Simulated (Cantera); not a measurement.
A closed system holds: 1 mol SiF4, 0.055 mol CH4, a varied amount of H2, 0.093 mol C2H4, equilibrated at 3300 Pa.

Cantera equilibrium calculation (NASA polynomials, part measured and part estimated; ideal gas, pure solids and liquids). Candidate condensed phases: C, C6H6, C7H8, C8H18, Si, SiC; 113 gas species. The tables' values for SiF2, SiF3 are old estimates. Kinetics and transport are ignored.

**Question.** What condenses at these points (T in K, n(H2) in mol): (1025, 360); (1075, 730); (1025, 22); (975, 89); (1575, 44); (1075, 11); (1425, 22)?

**Answer.** 
| T (K) | n(H2) in mol | condensed phases | Si condensed (%) |
|---|---|---|---|
| 1025 | 360 | gas only | 0.0 |
| 1075 | 730 | SiC | 0.6 |
| 1025 | 22 | C | 0.0 |
| 975 | 89 | gas only | 0.0 |
| 1575 | 44 | C + SiC | 10.4 |
| 1075 | 11 | C | 0.0 |
| 1425 | 22 | C + SiC | 2.1 |
